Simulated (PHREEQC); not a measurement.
0.59 g of hydrous ferric oxide (600 m²/g; 0.2 weak and 0.005 strong sites per Fe, Dzombak-Morel constants, diffuse double layer) in 1 kg of water with 0.05 mol/kgw of an inert sodium salt and 2.3e-05 mol CdCl2 and 0.00026 mol ZnCl2, at 25 °C; the pH is set by adding NaOH or the inert anion's acid. Oxygen alone is held at its pressure in air (log pO2 = -0.68). The system is closed to CO2. Precipitation was switched off in this run.

The series has 13 steps of pH, from 4 to 12.

The numbers come from PHREEQC with the ion-association model, wateq4f.dat.

Question: Near which pH is half of the Cd sorbed, and on which side is more sorbed?

Answer: Near pH 7.2, with more sorbed at higher pH.

Question: Near which pH is half of the Zn sorbed, and on which side is more sorbed?

Answer: Near pH 6.6, with more sorbed at higher pH.

Question: At which pH does the surface charge pass through zero?

Answer: Near pH 8.6.

Along this series the solution becomes supersaturated in solids that the run did not let form, among them Zn(OH)2-e.
